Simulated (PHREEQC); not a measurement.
Make-up at 20 °C: 1.3 mmol/kgw NH4HS and 0.132 mmol/kgw NaAsO2. Closed to the air; pH follows from the charge balance.

Equilibrium calculation in PHREEQC: ion-association model, wateq4f.dat.

```
Quantity                    Value
----------------  ---------------
pH                           8.84
ionic strength    0.00116 mol/kgw
total alkalinity      1.43 meq/kg
```

```json
[
 {"species": "NH4+", "molality": "0.00103", "activity": "0.000988", "log γ": "-0.016"},
 {"species": "HS-", "molality": "0.00102", "activity": "0.000983", "log γ": "-0.017"},
 {"species": "NH3", "molality": "0.000273", "activity": "0.000273", "log γ": "0.000"},
 {"species": "Na+", "molality": "0.000132", "activity": "0.000127", "log γ": "-0.016"},
 {"species": "AsS(OH)(HS)-", "molality": "0.000132", "activity": "0.000127", "log γ": "-0.016"},
 {"species": "H2S", "molality": "1.45e-5", "activity": "1.45e-5", "log γ": "0.000"},
 {"species": "OH-", "molality": "4.90e-6", "activity": "4.72e-6", "log γ": "-0.017"},
 {"species": "H3AsO3", "molality": "8.36e-8", "activity": "8.36e-8", "log γ": "0.000"},
 {"species": "S-2", "molality": "6.77e-8", "activity": "5.83e-8", "log γ": "-0.065"},
 {"species": "H2AsO3-", "molality": "3.54e-8", "activity": "3.41e-8", "log γ": "-0.016"},
 {"species": "H+", "molality": "1.49e-9", "activity": "1.44e-9", "log γ": "-0.016"}
]
```

Precipitation was switched off in this run. The polysulfide entries of wateq4f.dat were taken out for this run.
